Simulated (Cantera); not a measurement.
An adiabatic, constant-volume homogeneous reactor starts with 2.25 % C2H4, 20.5 % O2, 77.2 % N2, equivalence ratio 0.33, at 973 K and 398 Torr.

Computed with Cantera and GRI-Mech 3.0 (53 species, 325 reactions). GRI-Mech 3.0 was tuned for natural gas; its chemistry of ethylene as a main component is partial and can be far from experiment. Below about 1000 K GRI-Mech 3.0 lacks low-temperature oxidation paths.

Task: Predict: time of steepest temperature rise; temperature at 6.00 s; equilibrium temperature; x(O2) at 6.00 s; x(NO) at 6.00 s.

Result: 
```
Property                                                             Value
---------------------------------  ---------------------------------------
time of steepest temperature rise                                  0.171 s
temperature at 6.00 s                                               2000 K
equilibrium temperature                                             1998 K
x(O2) at 6.00 s                        0.135 (gas-phase equilibrium 0.135)
x(NO) at 6.00 s                    0.00551 (gas-phase equilibrium 0.00605)
```
